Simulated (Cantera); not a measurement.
What does this Cantera script print?

```python
import numpy as np
import cantera as ct

gas = ct.Solution("gri30.yaml")
gas.TPX = 375, 100000, {'C2H4': 1, 'O2': 4, 'N2': 15}
inlet = ct.Reservoir(gas, clone=True)
gas.equilibrate("HP")  # start burning
reactor = ct.IdealGasConstPressureReactor(gas, energy="on", clone=False)
exhaust = ct.Reservoir(gas, clone=True)
tau = [0.042, 0.018, 0.0077, 0.0033, 0.0014, 0.00059, 0.00025, 0.00011, 4.5e-05][0]
for a, b in ((inlet, reactor), (reactor, exhaust)):
    ct.MassFlowController(a, b, mdot=lambda t: reactor.mass / tau)
net = ct.ReactorNet([reactor])
show = ['C2H4', 'O2', 'H2', 'CO2', 'H']

rows = []
print(f"{'tau/s':>10s}{'T/K':>9s}" + "".join(f"{s:>11s}" for s in show))
for tau in [0.042, 0.018, 0.0077, 0.0033, 0.0014, 0.00059, 0.00025, 0.00011, 4.5e-05]:
    net.initial_time = 0.0
    net.advance(30 * tau)
    before = gas.X
    net.advance(40 * tau)
    drift = np.max(np.abs(gas.X - before) / (gas.X + 1e-9))
    rows.append([gas.T, *gas[show].X, drift])
    print(f"{tau:10.3e}{gas.T:9.1f}" + "".join(f"{x:11.3e}" for x in gas[show].X))
```

It prints:

```
     tau/s      T/K       C2H4         O2         H2        CO2          H
 4.200e-02   2119.9  3.591e-06  5.042e-02  6.945e-04  9.600e-02  2.171e-04
 1.800e-02   2099.0  6.423e-06  5.113e-02  1.028e-03  9.414e-02  4.017e-04
 7.700e-03   2066.3  1.109e-05  5.218e-02  1.559e-03  9.131e-02  7.822e-04
 3.300e-03   2020.5  1.917e-05  5.362e-02  2.301e-03  8.752e-02  1.487e-03
 1.400e-03   1960.9  3.444e-05  5.550e-02  3.240e-03  8.284e-02  2.669e-03
 5.900e-04   1888.8  6.625e-05  5.795e-02  4.288e-03  7.730e-02  4.378e-03
 2.500e-04   1806.0  1.406e-04  6.148e-02  5.298e-03  7.032e-02  6.302e-03
 1.100e-04   1712.2  3.444e-04  6.758e-02  6.207e-03  6.000e-02  7.415e-03
 4.500e-05    375.0  5.000e-02  2.000e-01  1.014e-15  2.256e-15  1.291e-29
```

Detailed kinetics in Cantera: GRI-Mech 3.0 (53 species, 325 reactions). GRI-Mech 3.0 was tuned for natural gas; its chemistry of ethylene as a main component is partial and can be far from experiment.
